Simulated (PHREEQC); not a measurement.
PHREEQC input (ion-association model, phreeqc.dat):

```
SOLUTION 1
  temp 25
  units mol/kgw
  pH 7 charge
  Cl 0.89
  Cd 0.23
  Na 0.43
END
```

Output (species under 1e-12 mol/kgw left out):

```
Initial solution 1.

-----------------------------Solution composition------------------------------

	Elements           Molality       Moles

	Cd                2.300e-01   2.300e-01
	Cl                8.900e-01   8.900e-01
	Na                4.300e-01   4.300e-01

----------------------------Description of solution----------------------------

                                       pH  =   5.344      Charge balance
                                       pe  =   4.000
    Specific Conductance (µS/cm,  25°C)  = 43089
                        Density (g/cm³)  =   1.04893
                               Volume (L)  =   1.01750
                        Activity of water  =   0.980
                 Ionic strength (mol/kgw)  =   5.553e-01
                       Mass of water (kg)  =   1.000e+00
                 Total alkalinity (eq/kg)  =  -5.162e-15
                       Temperature (°C)  =  25.00
                  Electrical balance (eq)  =   4.027e-11
 Percent error, 100*(Cat-|An|)/(Cat+|An|)  =   0.00
                               Iterations  =   7
                                  Total H  = 1.110124e+02
                                  Total O  = 5.550622e+01

----------------------------Distribution of species----------------------------

                                               Log       Log       Log    mole V
   Species          Molality    Activity  Molality  Activity     Gamma  cm³/mol

   H+              5.945e-06   4.524e-06    -5.226    -5.344    -0.119      0.00
   OH-             3.513e-09   2.193e-09    -8.454    -8.659    -0.205     -2.83
   H2O             5.551e+01   9.800e-01     1.744    -0.009     0.000     18.07
Cd            2.300e-01
   CdCl+           1.013e-01   7.463e-02    -0.994    -1.127    -0.133     10.44
   CdCl2           9.114e-02   1.036e-01    -1.040    -0.985     0.056     23.14
   CdCl3-          2.954e-02   2.176e-02    -1.530    -1.662    -0.133     69.99
   Cd+2            7.978e-03   2.348e-03    -2.098    -2.629    -0.531    -17.60
   CdOHCl          5.877e-06   6.678e-06    -5.231    -5.175     0.056     (0)
   CdOH+           5.743e-08   4.230e-08    -7.241    -7.374    -0.133     (0)
   Cd2OH+3         7.625e-09   4.863e-10    -8.118    -9.313    -1.195     (0)
Cl            8.900e-01
   Cl-             5.178e-01   3.329e-01    -0.286    -0.478    -0.192     18.72
   CdCl+           1.013e-01   7.463e-02    -0.994    -1.127    -0.133     10.44
   CdCl2           9.114e-02   1.036e-01    -1.040    -0.985     0.056     23.14
   CdCl3-          2.954e-02   2.176e-02    -1.530    -1.662    -0.133     69.99
   CdOHCl          5.877e-06   6.678e-06    -5.231    -5.175     0.056     (0)
Na            4.300e-01
   Na+             4.300e-01   3.082e-01    -0.367    -0.511    -0.145     -0.59

------------------------------Saturation indices-------------------------------

  Phase               SI** log IAP   log K(298 K,   1 atm)

  Cd(OH)2          -5.61      8.04   13.65  Cd(OH)2
  H2(g)           -18.74    -21.84   -3.10  H2
  H2O(g)           -1.51     -0.01    1.50  H2O
  Halite           -2.56     -0.99    1.57  NaCl
  O2(g)           -45.83    -48.72   -2.89  O2

**For a gas, SI = log10(fugacity). Fugacity = pressure * phi / 1 atm.
  For ideal gases, phi = 1.
```

Precipitation was switched off in this run. Complexes and solids missing from the database can't appear. Rows of some solids may be left out of the saturation table. The pe isn't typed and stays at its default of 4, so the indices of metals, sulfur and redox gases mean little. The printed conductance leaves out ions that have no diffusion coefficient in the database.
